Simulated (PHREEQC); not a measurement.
PHREEQC input (Pitzer model, pitzer.dat):

```
SOLUTION 1
  temp 25
  units mol/kgw
  pH 7 charge
  Cl 7.103
  Mg 0.67
  Mn 2.85
  Li 0.063
END
```

Output (species under 1e-12 mol/kgw left out):

```
Initial solution 1.

-----------------------------Solution composition------------------------------

	Elements           Molality       Moles

	Cl                7.103e+00   7.103e+00
	Li                6.300e-02   6.300e-02
	Mg                6.700e-01   6.700e-01
	Mn                2.850e+00   2.850e+00

----------------------------Description of solution----------------------------

                                       pH  =   4.800      Charge balance
                                       pe  =   4.000
    Specific Conductance (µS/cm,  25°C)  = 134568
                        Density (g/cm³)  =   1.29418
                               Volume (L)  =   1.10118
                        Activity of water  =   0.721
                 Ionic strength (mol/kgw)  =   1.062e+01
                       Mass of water (kg)  =   1.000e+00
                 Total alkalinity (eq/kg)  =   1.636e-14
                       Temperature (°C)  =  25.00
                  Electrical balance (eq)  =  -6.994e-12
 Percent error, 100*(Cat-|An|)/(Cat+|An|)  =  -0.00
                               Iterations  =  12
                         Gamma iterations  =   5
                      Osmotic coefficient  =   1.69956
                         Density of water  =   0.99704
                                  Total H  = 1.110124e+02
                                  Total O  = 5.550622e+01

----------------------------Distribution of species----------------------------

                                                    MacInnes  MacInnes
                                MacInnes       Log       Log       Log    mole V
   Species          Molality    Activity  Molality  Activity     Gamma  cm³/mol

   H+              1.720e-06   1.586e-05    -5.764    -4.800     0.965      0.00
   OH-             1.697e-08   4.602e-10    -7.770    -9.337    -1.567     10.52
   H2O             5.551e+01   7.210e-01     1.744    -0.142     0.000     18.07
Cl            7.103e+00
   Cl-             7.103e+00   5.265e+00     0.851     0.721    -0.130     20.66
Li            6.300e-02
   Li+             6.300e-02   4.169e-01    -1.201    -0.380     0.821      0.20
Mg            6.700e-01
   Mg+2            6.700e-01   1.075e+01    -0.174     1.031     1.205    -15.80
   MgOH+           1.703e-06   7.590e-07    -5.769    -6.120    -0.351     (0)
Mn            2.850e+00
   Mn+2            2.850e+00   1.165e+01     0.455     1.067     0.612    -13.31

------------------------------Saturation indices-------------------------------

  Phase               SI** log IAP   log K(298 K,   1 atm)

  Bischofite       -2.97      1.62    4.59  MgCl2:6H2O
  Brucite          -6.76    -17.64  -10.88  Mg(OH)2
  H2O(g)           -1.64     -0.14    1.50  H2O
  MgCl2_2H2O      -12.37      2.19   14.56  MgCl2:2H2O
  MgCl2_4H2O       -5.07      1.91    6.98  MgCl2:4H2O

**For a gas, SI = log10(fugacity). Fugacity = pressure * phi / 1 atm.
  For ideal gases, phi = 1.
```

Precipitation was switched off in this run. Complexes and solids missing from the database can't appear. In brines, pH and single-ion activities rest on the MacInnes convention. Rows of some solids may be left out of the saturation table. The pe isn't typed and stays at its default of 4, so the indices of metals, sulfur and redox gases mean little.
